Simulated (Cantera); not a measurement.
A Cantera script and what it prints.

```python
import numpy as np
import cantera as ct

gas_names = """
    F FO FO2 F2 F2O FS2F,fluorodisu H HF HOF HO2 HSO3F H2 H2F2 H2O H2O2 H2S H2SO4 H3F3 H4F4 H5F5 H6F6
    H7F7 O OH O2 O3 S SF SF2 SF3 SF4 SF5 SF6 SH SO SOF2 SO2 SO2F2 SO3 S2 S2F2,thiothiony S2O S8
""".split()
cond_names = """
    H2O(s) H2O(L) H2SO4(L) S(cr1) S(cr2) S(L)
""".split()


# ... load() reads the species with a 1 bar reference pressure and builds the phases ...
atoms = {
    'SF6': {'S': 1, 'F': 6},
    'H2O': {'H': 2, 'O': 1},
    'O2': {'O': 2},
}
top_T = {}  # K; cautious upper limits of use, not melting points


# ... equilibrate(T, P, feed) seeds the gas with the atoms and calls Mixture.equilibrate('TP', solver="vcs", rtol=1e-11, max_steps=5000) ...
results = []
feed = {'SF6': 1, 'H2O': 2.2, 'O2': 0.28}  # mol
P = 100000  # Pa
for T in [2450, 2550, 2650, 2750, 2850, 2950, 3050, 3150, 3250, 3350]:
    mix = equilibrate(T, P, feed)
    results.append((T, P, feed, dict(zip(mix.species_names, mix.species_moles))))

top = {s: max(r[3][s] / sum(r[3][g] for g in gas_names) for r in results) for s in gas_names}
cols = sorted((s for s in top if top[s] > 1e-05), key=lambda s: -top[s])[:7]
seen = [c for c in cond_names if any(r[3].get(c, 0) > 1e-12 for r in results)]
print("log10 of partial pressures in bar; condensed amounts in mol")
print(f"{'T/K':>10s}" + "".join(f"{s[:9]:>10s}" for s in cols + seen))
for T, P, feed, n in results:
    ng = sum(n[g] for g in gas_names)
    print(f"{T:10.4g}" + "".join(f"{np.log10(max(n[s] / ng * P / 1e5, 1e-99)):10.3f}" for s in cols)
          + "".join(f"{n.get(c, 0):10.4g}" for c in seen))
```

Output:

```
log10 of partial pressures in bar; condensed amounts in mol
       T/K        HF         F       SO2         O        SO        O2         S
      2450    -0.224    -0.672    -0.882    -2.588    -2.625    -1.279    -4.957
      2550    -0.226    -0.669    -0.887    -2.376    -2.376    -1.284    -4.473
      2650    -0.227    -0.669    -0.897    -2.178    -2.153    -1.285    -4.035
      2750    -0.229    -0.670    -0.913    -1.994    -1.953    -1.284    -3.636
      2850    -0.232    -0.672    -0.938    -1.822    -1.778    -1.281    -3.276
      2950    -0.236    -0.674    -0.972    -1.661    -1.625    -1.279    -2.952
      3050    -0.241    -0.677    -1.018    -1.512    -1.497    -1.279    -2.662
      3150    -0.248    -0.680    -1.078    -1.374    -1.391    -1.282    -2.404
      3250    -0.257    -0.683    -1.155    -1.248    -1.309    -1.292    -2.174
      3350    -0.269    -0.683    -1.251    -1.135    -1.251    -1.311    -1.972
```

Cantera equilibrium calculation (NASA polynomials, part measured and part estimated; ideal gas, pure solids and liquids). The tables' values for SOF2, SF3 are old estimates; treat these amounts as uncertain.
